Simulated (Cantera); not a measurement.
Standard-state values (1 bar) from the NASA 1993 polynomials, evaluated with Cantera. Values are per mole of reaction as written; species without (g) are pure solids or liquids, kept so even where they would boil at 1 bar.

3 CaO → O3(g) + 3 Ca(g)

```json
[
 {"T (K)": "1975", "ΔH° (kJ)": "[?]", "ΔS° (J/K)": "[?]", "ΔG° (kJ)": "[?]", "log10 K": "[?]"},
 {"T (K)": "2075", "ΔH° (kJ)": "[?]", "ΔS° (J/K)": "[?]", "ΔG° (kJ)": "[?]", "log10 K": "[?]"},
 {"T (K)": "2175", "ΔH° (kJ)": "2499.8", "ΔS° (J/K)": "508.9", "ΔG° (kJ)": "1392.9", "log10 K": "-33.45"},
 {"T (K)": "2275", "ΔH° (kJ)": "[?]", "ΔS° (J/K)": "[?]", "ΔG° (kJ)": "[?]", "log10 K": "[?]"},
 {"T (K)": "2375", "ΔH° (kJ)": "2491.7", "ΔS° (J/K)": "505.4", "ΔG° (kJ)": "1291.5", "log10 K": "-28.40"},
 {"T (K)": "2475", "ΔH° (kJ)": "2488.0", "ΔS° (J/K)": "503.8", "ΔG° (kJ)": "1241.0", "log10 K": "-26.19"},
 {"T (K)": "2575", "ΔH° (kJ)": "2484.5", "ΔS° (J/K)": "502.4", "ΔG° (kJ)": "1190.7", "log10 K": "-24.15"}
]
```

Task: Complete the blanks.

Result: 
- 1975, ΔH° (kJ): 2508.4
- 1975, ΔS° (J/K): 513.1
- 1975, ΔG° (kJ): 1495.1
- 1975, log10 K: -39.54
- 2075, ΔH° (kJ): 2504.0
- 2075, ΔS° (J/K): 510.9
- 2075, ΔG° (kJ): 1443.9
- 2075, log10 K: -36.35
- 2275, ΔH° (kJ): 2495.7
- 2275, ΔS° (J/K): 507.1
- 2275, ΔG° (kJ): 1342.1
- 2275, log10 K: -30.81
